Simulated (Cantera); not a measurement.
Feed: 1 mol SiO₂, 3.3 mol CH₄, 4.2 mol N₂.

Equilibrium computed with Cantera from the NASA thermochemical tables; the gas is ideal and each condensed phase is pure. Candidate condensed phases: C, C₆H₆, C₇H₈, C₈H₁₈, H₂O, Si, SiC, SiO₂, Si₂N₂O, Si₃N₄; 151 gas species. N₂ is the only nitrogen source here; it is nearly inert below about 1500 K, so the nitride shown seldom forms there in practice. Mutual solubility and eutectic melting of coexisting phases are not modelled. The tables hold silica as quartz up to 1696 K and as liquid above; real silica turns to tridymite and cristobalite and melts near 1996 K. Kinetics and transport are ignored.

What condenses at these points (T in °C, P in Pa): (1150, 100); (1150, 1000000); (1100, 32); (1150, 32000); (1450, 100000); (1200, 32000)?


```
T (°C)  P in Pa   condensed phases  Si condensed (%)
------  -------  -----------------  ----------------
1150        100            C + SiC              99.7
1150    1000000  C + SiO₂ + Si₂N₂O             100.0
1100         32            C + SiC              99.8
1150      32000         C + Si₂N₂O             100.0
1450     100000         C + Si₂N₂O              99.8
1200      32000         C + Si₂N₂O             100.0
```
